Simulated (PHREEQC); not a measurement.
Part of a PHREEQC output (ion-association model, phreeqc.dat) (species under 1e-09 mol/kgw left out):

```
Initial solution 1.

-----------------------------Solution composition------------------------------

	Elements           Molality       Moles

	C(4)              2.600e-02   2.600e-02
	Cl                1.100e-02   1.100e-02
	K                 1.100e-02   1.100e-02
	Na                5.200e-02   5.200e-02
	P                 3.100e-01   3.100e-01

----------------------------Description of solution----------------------------

                                       pH  =   1.611      Charge balance
                                       pe  =   4.000
    Specific Conductance (µS/cm,  25°C)  = 14396
                        Density (g/cm³)  =   1.01554
                               Volume (L)  =   1.01767
                        Activity of water  =   0.993
                 Ionic strength (mol/kgw)  =   9.258e-02
                       Mass of water (kg)  =   1.000e+00
                 Total alkalinity (eq/kg)  =  -2.580e-01
                       Total CO2 (mol/kg)  =   2.600e-02
                       Temperature (°C)  =  25.00
                  Electrical balance (eq)  =  -2.138e-10
 Percent error, 100*(Cat-|An|)/(Cat+|An|)  =  -0.00
                               Iterations  =  12
                                  Total H  = 1.118904e+02
                                  Total O  = 5.679822e+01

----------------------------Distribution of species----------------------------

                                               Log       Log       Log    mole V
   Species          Molality    Activity  Molality  Activity     Gamma  cm³/mol

   H+              2.958e-02   2.450e-02    -1.529    -1.611    -0.082      0.00
   H2O             5.551e+01   9.925e-01     1.744    -0.003     0.000     18.07
C(4)          2.600e-02
   CO2             2.597e-02   2.653e-02    -1.585    -1.576     0.009     34.43
   (CO2)2          1.265e-05   1.292e-05    -4.898    -4.889     0.009     68.87
   HCO3-           6.029e-07   4.780e-07    -6.220    -6.321    -0.101     25.15
   NaHCO3          1.080e-08   1.104e-08    -7.966    -7.957     0.009      1.80
Cl            1.100e-02
   Cl-             1.100e-02   8.494e-03    -1.959    -2.071    -0.112     18.33
K             1.100e-02
   K+              1.100e-02   8.469e-03    -1.959    -2.072    -0.114      9.23
   KHPO4-          3.413e-09   2.706e-09    -8.467    -8.568    -0.101     38.47
Na            5.200e-02
   Na+             5.200e-02   4.105e-02    -1.284    -1.387    -0.103     -1.11
   NaHPO4-         1.655e-08   1.312e-08    -7.781    -7.882    -0.101     40.17
   NaHCO3          1.080e-08   1.104e-08    -7.966    -7.957     0.009      1.80
P             3.100e-01
   H3PO4           2.284e-01   2.333e-01    -0.641    -0.632     0.009     47.41
   H2PO4-          8.157e-02   6.468e-02    -1.088    -1.189    -0.101     33.57
   HPO4-2          4.250e-07   1.639e-07    -6.372    -6.785    -0.414      7.74
   NaHPO4-         1.655e-08   1.312e-08    -7.781    -7.882    -0.101     40.17
   KHPO4-          3.413e-09   2.706e-09    -8.467    -8.568    -0.101     38.47

------------------------------Saturation indices-------------------------------

  Phase               SI** log IAP   log K(298 K,   1 atm)

  CO2(g)           -0.11     -1.58   -1.47  CO2
  H2(g)           -11.27    -14.37   -3.10  H2
  H2O(g)           -1.51     -0.00    1.50  H2O
  Halite           -5.03     -3.46    1.57  NaCl
  O2(g)           -60.75    -63.64   -2.89  O2
  Sylvite          -5.04     -4.14    0.90  KCl

**For a gas, SI = log10(fugacity). Fugacity = pressure * phi / 1 atm.
  For ideal gases, phi = 1.
```

Task: What share of the P does its main species hold, and what mean charge does dissolved P carry?

Result: H3PO4 holds 74 % of the P; over all its species the charge per P is -0.26.

No solid was allowed to form. Rows of some solids may be left out of the saturation table. The pe isn't typed and stays at its default of 4, so the indices of metals, sulfur and redox gases mean little.
